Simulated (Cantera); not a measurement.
Cantera with NASA thermochemical tables; ideal gases at 1 bar, condensed phases pure. Values are per mole of reaction as written; species without (g) are pure solids or liquids, kept so even where they would boil at 1 bar. VN, VO: taken at fixed stoichiometry.

Problem. Between 300 and 1900 K, where is each reaction favourable under standard conditions?
- 3 NO(g) + VO ⇌ 2 NO2(g) + VN
- N(g) + 2 VO ⇌ VO2(g) + VN

Solution. 
- 3 NO(g) + VO ⇌ 2 NO2(g) + VN: ΔG° is 55 kJ at 300 K and 319 kJ at 1900 K; it stays positive (K < 1). ΔH° is 0 kJ and ΔS° -168 J/K at 1900 K.
- N(g) + 2 VO ⇌ VO2(g) + VN: ΔG° is -80 kJ at 300 K and -136 kJ at 1900 K; it stays negative (K > 1). ΔH° is -116 kJ and ΔS° 11 J/K at 1900 K.
